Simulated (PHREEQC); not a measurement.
## Buffer (model solution)

Solution (25 °C): 0.07 mol H3PO4, 0.12 mol NaF and 0.0023 mol NaCl per kg of water. Closed to the air; pH follows from the charge balance.

Equilibrium calculation in PHREEQC: ion-association model, wateq4f.dat.

Each row changes one thing in this solution. This is a speciation only: nothing precipitates in the calculation.

```
case                                               pH  ionic strength (mol/kgw)  H2PO4- (mol/kgw)  H3PO4 (mol/kgw)  HPO4-2 (mol/kgw)  NaHPO4- (mol/kgw)
-----------------------------------------------  ----  ------------------------  ----------------  ---------------  ----------------  -----------------
as made                                          3.06                     0.121            0.0639          0.00611           1.01e-5            8.34e-7
NaF from 0.12 to 0.108 mol/kgw                   2.98                     0.110        (withheld)          0.00733           8.02e-6            6.16e-7
NaCl from 0.0023 to 0.00253 mol/kgw              3.06                     0.122            0.0639          0.00611           1.01e-5            8.35e-7
diluted 5-fold with water                        3.13                (withheld)            0.0128          0.00120           1.67e-6            4.36e-8
0.01 mol/kgw CsBr added                          3.06                     0.132            0.0639          0.00612           1.02e-5            8.22e-7
NaCl replaced by (CH3)4NCl at the same molality  3.06                     0.122            0.0639          0.00611           1.01e-5         (withheld)
NaF replaced by Na2S at the same molality        7.66                     0.292           0.00710          1.54e-8            0.0561            0.00674
0.0043 mol/kgw NaOH added                        3.12                     0.126            0.0645       (withheld)        (withheld)            9.81e-7
NaCl replaced by NaBF4 at the same molality      3.06                     0.121            0.0639          0.00612           1.01e-5            8.34e-7
```

Fill in the missing entries.


- NaF from 0.12 to 0.108 mol/kgw, H2PO4- (mol/kgw): 0.0627
- diluted 5-fold with water, ionic strength (mol/kgw): 0.0252
- NaCl replaced by (CH3)4NCl at the same molality, NaHPO4- (mol/kgw): 8.19e-7
- 0.0043 mol/kgw NaOH added, H3PO4 (mol/kgw): 0.00546
- 0.0043 mol/kgw NaOH added, HPO4-2 (mol/kgw): 1.16e-5

wateq4f.dat counts part of the HF as a dimer, H2F2, which phreeqc.dat doesn't know; its constant is uncertain. H3PO4, which wateq4f.dat lacks, is added to it with the constant of phreeqc.dat. The polysulfide entries of wateq4f.dat were taken out for this run.
